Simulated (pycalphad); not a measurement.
Effect of Mn content in Si-Mn

Computed with pycalphad from the COST 507 light-alloy database (1999), at 1 atm. These are 1990s assessments: newer ones move some temperatures and phases. Phase fractions are per mole of atoms. Kinetics are ignored, which matters at the lower temperatures.

| alloy | liquidus (K) | first solid | solidus (K) | phases at 550 K |
|---|---|---|---|---|
| Si-0.4489Mn (wt.%) | 1686 | diamond (Si) | 1417 | diamond (Si) 0.99, MN11SI19 0.01 |
| Si-0.8959Mn (wt.%) | 1685 | diamond (Si) | 1417 | diamond (Si) 0.99, MN11SI19 0.01 |
| Si-1.341Mn (wt.%) | 1684 | diamond (Si) | 1417 | diamond (Si) 0.98, MN11SI19 0.02 |
| Si-1.784Mn (wt.%) | 1683 | diamond (Si) | 1417 | diamond (Si) 0.97, MN11SI19 0.03 |
| Si-5.26Mn (wt.%) | [?] | diamond (Si) | 1417 | [?] |
| Si-6.954Mn (wt.%) | 1668 | diamond (Si) | 1417 | diamond (Si) 0.90, MN11SI19 0.10 |

### Question
What belongs in the gaps?

### Answer

- Si-5.26Mn (wt.%), liquidus (K): 1673
- Si-5.26Mn (wt.%), phases at 550 K: diamond (Si) 0.92, MN11SI19 0.08

Database names, with the compositions (at.%) that they take in these runs: MN11SI19: Si 63 Mn 37.
